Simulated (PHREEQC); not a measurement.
PHREEQC input (ion-association model, phreeqc.dat):

```
SOLUTION_MASTER_SPECIES
  Tma  Tma+  0  Tma  74.145  # tetramethylammonium, taken as a free cation
SOLUTION_SPECIES
  Tma+ = Tma+
    -log_k 0
    -gamma 4.0 0
SOLUTION 1
  temp 20
  units mol/kgw
  pH 7 charge
  F 0.22384
  Tma 0.0012
  Si 0.00044
  P 0.066
  C(4) 1 CO2(g) -1
END
```

Output:

```
Initial solution 1.

-----------------------------Solution composition------------------------------

	Elements           Molality       Moles

	C(4)              3.888e-03   3.888e-03  Equilibrium with CO2(g)
	F                 2.238e-01   2.238e-01
	P                 6.600e-02   6.600e-02
	Si                4.400e-04   4.400e-04
	Tma               1.200e-03   1.200e-03

----------------------------Description of solution----------------------------

                                       pH  =   1.600      Charge balance
                                       pe  =   4.000
    Specific Conductance (µS/cm,  20°C)  = 8693
                        Density (g/cm³)  =   1.00375
                               Volume (L)  =   1.00744
                        Activity of water  =   0.995
                 Ionic strength (mol/kgw)  =   3.033e-02
                       Mass of water (kg)  =   1.000e+00
                 Total alkalinity (eq/kg)  =  -2.886e-01
                       Total CO2 (mol/kg)  =   3.888e-03
                       Temperature (°C)  =  20.00
                  Electrical balance (eq)  =  -7.326e-12
 Percent error, 100*(Cat-|An|)/(Cat+|An|)  =  -0.00
                               Iterations  =  14
                                  Total H  = 1.114313e+02
                                  Total O  = 5.577799e+01

----------------------------Distribution of species----------------------------

                                               Log       Log       Log    mole V
   Species          Molality    Activity  Molality  Activity     Gamma  cm³/mol

   H+              2.869e-02   2.509e-02    -1.542    -1.600    -0.058      0.00
   OH-             3.213e-13   2.713e-13   -12.493   -12.567    -0.073     -4.17
   H2O             5.551e+01   9.946e-01     1.744    -0.002     0.000     18.05
C(4)          3.888e-03
   CO2             3.887e-03   3.914e-03    -2.410    -2.407     0.003     34.19
   (CO2)2          2.356e-07   2.373e-07    -6.628    -6.625     0.003     68.37
   HCO3-           7.520e-08   6.440e-08    -7.124    -7.191    -0.067     24.48
   CO3-2           2.009e-16   1.081e-16   -15.697   -15.966    -0.269     -5.20
F             2.238e-01
   HF              2.036e-01   2.050e-01    -0.691    -0.688     0.003     12.26
   F-              7.052e-03   5.955e-03    -2.152    -2.225    -0.073     -1.26
   HF2-            5.283e-03   4.492e-03    -2.277    -2.348    -0.070     21.94
   SiF6-2          4.400e-04   2.341e-04    -3.357    -3.631    -0.274     42.74
H(0)          9.314e-15
   H2              4.657e-15   4.690e-15   -14.332   -14.329     0.003     28.61
O(0)          0.000e+00
   O2              0.000e+00   0.000e+00   -65.371   -65.368     0.003     29.98
P             6.600e-02
   H3PO4           4.932e-02   4.967e-02    -1.307    -1.304     0.003     47.12
   H2PO4-          1.668e-02   1.428e-02    -1.778    -1.845    -0.067     33.48
   HPO4-2          6.456e-08   3.435e-08    -7.190    -7.464    -0.274      7.37
   PO4-3           2.464e-18   5.574e-19   -17.608   -18.254    -0.645    -21.68
Si            4.400e-04
   SiF6-2          4.400e-04   2.341e-04    -3.357    -3.631    -0.274     42.74
   H4SiO4          5.323e-15   5.360e-15   -14.274   -14.271     0.003     52.53
   H3SiO4-         3.104e-23   2.632e-23   -22.508   -22.580    -0.072     27.96
   H2SiO4-2        9.483e-35   5.100e-35   -34.023   -34.292    -0.269     (0)
Tma           1.200e-03
   Tma+            1.200e-03   1.017e-03    -2.921    -2.993    -0.072     (0)

------------------------------Saturation indices-------------------------------

  Phase               SI** log IAP   log K(293 K,   1 atm)

  Chalcedony      -10.66    -14.27   -3.61  SiO2
  CO2(g)           -1.00     -2.41   -1.41  CO2	 Pressure   0.1 atm, phi 0.999
  H2(g)           -11.24    -14.33   -3.09  H2
  H2O(g)           -1.64     -0.00    1.63  H2O
  O2(g)           -62.51    -65.37   -2.85  O2
  Quartz          -10.21    -14.27   -4.06  SiO2
  SiO2(a)         -11.51    -14.27   -2.75  SiO2

**For a gas, SI = log10(fugacity). Fugacity = pressure * phi / 1 atm.
  For ideal gases, phi = 1.
```

This is a speciation only: nothing precipitates in the calculation. (CH3)4N+ isn't in the database: it is added as a free cation with an ion size of 4 Å. SiF6-2 is the database's only silicon fluoride. Rows of some solids may be left out of the saturation table. The pe isn't typed and stays at its default of 4, so the indices of metals, sulfur and redox gases mean little. The printed conductance leaves out ions that have no diffusion coefficient in the database.
